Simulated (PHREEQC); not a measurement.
Solution (85 °C): 1.2 mmol/kgw KH2PO4, 0.29 mmol/kgw K2HPO4 and 18 mmol/kgw KCl. It is in equilibrium with CO2 at log p = -3.4 (atm). Otherwise closed; pH follows from the charge balance.

All values are PHREEQC results (ion-association model, wateq4f.dat), not measurements.

| quantity | before | after |
|---|---|---|
| pH | 6.25 | 6.32 |
| HPO4-2 (mol/kgw) | 0.000280 | 5.28e-5 |
| KHPO4- (mol/kgw) | 5.81e-6 | 3.00e-7 |
| HCO3- (mol/kgw) | 4.35e-6 | 4.72e-6 |

Q: What was changed between the two runs?
A. KCl replaced by KHCO3 at the same molality
B. diluted 5-fold with water
C. KH2PO4 left out
D. KH2PO4 from 0.0012 to 0.00012 mol/kgw
E. KH2PO4 from 0.0012 to 0.0006 mol/kgw

A: B, diluted 5-fold with water

No solid was allowed to form. H3PO4, which wateq4f.dat lacks, is added to it with the constant of phreeqc.dat. Away from 25 °C the constants follow the database's enthalpies or fits; those with neither stay at their 25 °C values.
